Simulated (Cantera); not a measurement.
Cantera with NASA thermochemical tables; ideal gases at 1 bar, condensed phases pure. Values are per mole of reaction as written; species without (g) are pure solids or liquids, kept so even where they would boil at 1 bar. TiC: taken at fixed stoichiometry.

2 TiCl3(g) + 3 CH3Cl(g) → 3 HCl(g) + 2 Ti + 3 CH2Cl2(g), with ΔH° = 761.5 kJ and ΔS° = 97.0 J/K at 300 K.

Q: How far is the shortcut ΔG° ≈ ΔH°(300 K) − T·ΔS°(300 K) from the full temperature-dependent value at 423, 448, 473, 498, 523, 548 K?

A: 
```json
[
 {"T (K)": "423", "shortcut (kJ)": "720.5", "full (kJ)": "720.0", "difference (kJ)": "0.5", "difference in log10 K": "-0.06"},
 {"T (K)": "448", "shortcut (kJ)": "718.0", "full (kJ)": "717.4", "difference (kJ)": "0.6", "difference in log10 K": "-0.07"},
 {"T (K)": "473", "shortcut (kJ)": "715.6", "full (kJ)": "714.8", "difference (kJ)": "0.8", "difference in log10 K": "-0.09"},
 {"T (K)": "498", "shortcut (kJ)": "713.2", "full (kJ)": "712.1", "difference (kJ)": "1.1", "difference in log10 K": "-0.11"},
 {"T (K)": "523", "shortcut (kJ)": "710.8", "full (kJ)": "709.5", "difference (kJ)": "1.3", "difference in log10 K": "-0.13"},
 {"T (K)": "548", "shortcut (kJ)": "708.3", "full (kJ)": "706.8", "difference (kJ)": "1.5", "difference in log10 K": "-0.15"}
]
```
The shortcut ignores the heat-capacity change of the reaction.
